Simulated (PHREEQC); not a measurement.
PHREEQC input (ion-association model, wateq4f.dat):

```
SOLUTION 1
  temp 25
  units mol/kgw
  pH 7 charge
  F 0.0092
  N(-3) 0.0057
END
```

Output (species under 1e-12 mol/kgw left out):

```
Initial solution 1.

-----------------------------Solution composition------------------------------

	Elements           Molality       Moles

	F                 9.200e-03   9.200e-03
	N(-3)             5.700e-03   5.700e-03

----------------------------Description of solution----------------------------

                                       pH  =   3.442      Charge balance
                                       pe  =   4.000
                        Activity of water  =   1.000
                 Ionic strength (mol/kgw)  =   6.089e-03
                       Mass of water (kg)  =   1.000e+00
                 Total alkalinity (eq/kg)  =  -3.500e-03
                       Temperature (°C)  =  25.00
                  Electrical balance (eq)  =   5.417e-12
 Percent error, 100*(Cat-|An|)/(Cat+|An|)  =   0.00
                               Iterations  =   7
                                  Total H  = 1.110387e+02
                                  Total O  = 5.550622e+01

----------------------------Distribution of species----------------------------

                                               Log       Log       Log    mole V
   Species          Molality    Activity  Molality  Activity     Gamma  cm³/mol

   H+              3.892e-04   3.613e-04    -3.410    -3.442    -0.032      0.00
   OH-             3.013e-11   2.770e-11   -10.521   -10.558    -0.037     (0)
   H2O             5.551e+01   9.997e-01     1.744    -0.000     0.000     18.07
F             9.200e-03
   F-              6.020e-03   5.534e-03    -2.220    -2.257    -0.037     (0)
   HF              2.995e-03   2.999e-03    -2.524    -2.523     0.001     (0)
   HF2-            6.927e-05   6.368e-05    -4.159    -4.196    -0.037     (0)
   H2F2            2.340e-05   2.344e-05    -4.631    -4.630     0.001     (0)
N(-3)         5.700e-03
   NH4+            5.700e-03   5.247e-03    -2.244    -2.280    -0.036     (0)
   NH3             8.275e-09   8.275e-09    -8.082    -8.082     0.000     (0)

------------------------------Saturation indices-------------------------------

  Phase               SI** log IAP   log K(298 K,   1 atm)

  H2(g)           -14.88    -18.03   -3.15  H2
  H2O(g)           -1.51     -0.00    1.51  H2O
  NH3(g)           -9.85     -8.08    1.77  NH3
  O2(g)           -53.42    -56.31   -2.89  O2

**For a gas, SI = log10(fugacity). Fugacity = pressure * phi / 1 atm.
  For ideal gases, phi = 1.
```

Precipitation was switched off in this run. Rows of some solids may be left out of the saturation table. The pe isn't typed and stays at its default of 4, so the indices of metals, sulfur and redox gases mean little.
